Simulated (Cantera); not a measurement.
Input (Python, Cantera) and output of one run.

```python
import numpy as np
import cantera as ct

gas_names = """
    NH3 O3 H2O2
""".split()
cond_names = """
    V(cr) V(L) VN(s)
""".split()


# ... load() reads the species with a 1 bar reference pressure and builds the phases ...
species = {s.name: s for s in load("nasa_gas.yaml", gas_names) + load("nasa_condensed.yaml", cond_names)}
# Each term lists the table entries of one substance; the one whose range holds T is used.
reactions = {
    '2 V + 2 NH3(g) + 2 O3(g) = 2 VN + 3 H2O2(g)':
        [(-2, ['V(cr)', 'V(L)']), (-2, ['NH3']), (-2, ['O3']), (2, ['VN(s)']), (3, ['H2O2'])],
}


def pick(names, T):
    return next(species[n] for n in names if species[n].thermo.min_temp <= T <= species[n].thermo.max_temp)


results = []
for label, terms in reactions.items():
    print(label)
    print("     T/K   dH/kJ  dS/(J/K)   dG/kJ   log10 K")
    for T in [300, 423, 623, 823, 1023, 1223, 1423, 1623, 1823, 2023]:
        used = [(nu, pick(names, T)) for nu, names in terms]
        dH = sum(nu * s.thermo.h(T) for nu, s in used) / 1e6
        dS = sum(nu * s.thermo.s(T) for nu, s in used) / 1e3
        dG = dH - T * dS / 1e3
        logK = -dG * 1e6 / (ct.gas_constant * T * np.log(10))
        results.append((label, T, dH, dS, dG, logK, [s.name for _, s in used]))
        print(f"{T:8g} {dH:8.1f} {dS:8.1f} {dG:8.1f} {logK:8.2f}")
```

Result:

```
2 V + 2 NH3(g) + 2 O3(g) = 2 VN + 3 H2O2(g)
     T/K   dH/kJ  dS/(J/K)   dG/kJ   log10 K
     300  -1034.9   -143.3   -992.0   172.71
     423  -1034.2   -141.1   -974.5   120.33
     623  -1032.1   -137.2   -946.6    79.37
     823  -1030.0   -134.2   -919.5    58.36
    1023  -1027.9   -132.0   -892.9    45.59
    1223  -1025.6   -129.9   -866.7    37.02
    1423  -1023.3   -128.2   -840.9    30.87
    1623  -1022.0   -127.3   -815.3    26.24
    1823  -1022.0   -127.3   -789.9    22.63
    2023  -1024.0   -128.3   -764.3    19.74
```

Standard-state values (1 bar) from the NASA 1993 polynomials, evaluated with Cantera. VN: taken at fixed stoichiometry. Condensed species are held in their standard states even where they would react or evaporate.
